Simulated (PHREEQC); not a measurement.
Predominance of Ca at 40 °C: total Ca 4e-07 mol/kgw, in an inert sodium salt; pH is set by adding NaOH or an inert acid, and the ionic strength runs from 0.010 to 0.33 mol/kgw over the map. No CO2 enters from the air. The second axis is log10 of total P in mol/kgw; Ca is present as Ca, under 0.21 atm of O2. Only these solids could form: Portlandite, Hydroxyapatite.  Each point names the form that holds most of the Ca.

All values are PHREEQC results (ion-association model, wateq4f.dat), not measurements.

```
log total P | pH from 1 to 9 in steps of 0.67
  -1.2 | A A A A A A A A A B B B C
  -1.7 | A A A A A A A A A B B B C
  -2.2 | A A A A A A A A A A A B C
  -2.7 | A A A A A A A A A A A A C
  -3.2 | A A A A A A A A A A A A A
  -3.7 | A A A A A A A A A A A A A
  -4.2 | A A A A A A A A A A A A A
  -4.7 | A A A A A A A A A A A A A
  -5.2 | A A A A A A A A A A A A A
  -5.7 | A A A A A A A A A A A A A
  -6.2 | A A A A A A A A A A A A A
  -6.7 | A A A A A A A A A A A A A
  -7.2 | A A A A A A A A A A A A A
```

Key: A = Ca+2, B = CaHPO4 (aq), C = CaPO4-.

Phases and species missing from the database can't appear, and slow reactions may keep a real system off this map. H3PO4, which wateq4f.dat lacks, is added to it with the constant of phreeqc.dat. Constants without temperature data keep their 25 °C values here.
